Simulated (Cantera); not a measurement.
Cantera run:

```python
import numpy as np
import cantera as ct

gas_names = """
    N N2O
""".split()
cond_names = """
    SrO(s) SrO(L) Sr(a) Sr(b) Sr(L)
""".split()


# ... load() reads the species with a 1 bar reference pressure and builds the phases ...
species = {s.name: s for s in load("nasa_gas.yaml", gas_names) + load("nasa_condensed.yaml", cond_names)}
# Each term lists the table entries of one substance; the one whose range holds T is used.
reactions = {
    'SrO + 2 N(g) = N2O(g) + Sr':
        [(-1, ['SrO(s)', 'SrO(L)']), (-2, ['N']), (1, ['N2O']), (1, ['Sr(a)', 'Sr(b)', 'Sr(L)'])],
}


def pick(names, T):
    return next(species[n] for n in names if species[n].thermo.min_temp <= T <= species[n].thermo.max_temp)


results = []
for label, terms in reactions.items():
    print(label)
    print("     T/K   dH/kJ  dS/(J/K)   dG/kJ   log10 K")
    for T in [1350, 1500, 1650, 1800, 1950]:
        used = [(nu, pick(names, T)) for nu, names in terms]
        dH = sum(nu * s.thermo.h(T) for nu, s in used) / 1e6
        dS = sum(nu * s.thermo.s(T) for nu, s in used) / 1e3
        dG = dH - T * dS / 1e3
        logK = -dG * 1e6 / (ct.gas_constant * T * np.log(10))
        results.append((label, T, dH, dS, dG, logK, [s.name for _, s in used]))
        print(f"{T:8g} {dH:8.1f} {dS:8.1f} {dG:8.1f} {logK:8.2f}")
```

Result:

```
SrO + 2 N(g) = N2O(g) + Sr
     T/K   dH/kJ  dS/(J/K)   dG/kJ   log10 K
    1350   -275.9   -100.4   -140.4     5.43
    1500   -276.7   -101.0   -125.3     4.36
    1650   -277.6   -101.5   -110.1     3.49
    1800   -278.4   -102.0    -94.9     2.75
    1950   -279.4   -102.5    -79.5     2.13
```

Cantera with NASA thermochemical tables; ideal gases at 1 bar, condensed phases pure. Condensed species are held in their standard states even where they would react or evaporate.
